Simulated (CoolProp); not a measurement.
A single-stage vapour-compression cycle with the fluid: evaporating at 268.15 K (dew point), condensing at 322.15 K (bubble point), superheat 5 K, subcooling 8 K, compressor efficiency 0.8, no pressure losses. The same conditions are run with several fluids, on thermodynamics alone (safety and materials aside).

Values from CoolProp's reference Helmholtz-energy equation of state of each fluid (carbonyl sulfide: Lemmon 2006; R125: Lemmon 2005; R1234ze(E): Thol 2016; R115: Lemmon 2016; R11: Jacobsen 1992; R1336mzz(Z): McLinden 2020).

```json
[
 {"fluid": "carbonyl sulfide", "cooling COP": "3.22", "pressure ratio": "…", "discharge temperature (K)": "382.1", "refrigerating effect (kJ/kg)": "…", "volumetric capacity (kJ/m³)": "3510"},
 {"fluid": "R125", "cooling COP": "2.70", "pressure ratio": "4.34", "discharge temperature (K)": "…", "refrigerating effect (kJ/kg)": "79.4", "volumetric capacity (kJ/m³)": "2760"},
 {"fluid": "R1234ze(E)", "cooling COP": "3.18", "pressure ratio": "…", "discharge temperature (K)": "…", "refrigerating effect (kJ/kg)": "129", "volumetric capacity (kJ/m³)": "1230"},
 {"fluid": "R115", "cooling COP": "2.78", "pressure ratio": "4.31", "discharge temperature (K)": "324.6", "refrigerating effect (kJ/kg)": "64.8", "volumetric capacity (kJ/m³)": "…"},
 {"fluid": "R11", "cooling COP": "3.52", "pressure ratio": "7.10", "discharge temperature (K)": "351.9", "refrigerating effect (kJ/kg)": "154", "volumetric capacity (kJ/m³)": "305"},
 {"fluid": "R1336mzz(Z)", "cooling COP": "3.32", "pressure ratio": "8.97", "discharge temperature (K)": "324.3", "refrigerating effect (kJ/kg)": "130", "volumetric capacity (kJ/m³)": "184"}
]
```

Problem. Complete the blanks.

Solution. 
- carbonyl sulfide, pressure ratio: 3.98
- carbonyl sulfide, refrigerating effect (kJ/kg): 217
- R125, discharge temperature (K): 334.2
- R1234ze(E), pressure ratio: 5.42
- R1234ze(E), discharge temperature (K): 332.0
- R115, volumetric capacity (kJ/m³): 1840
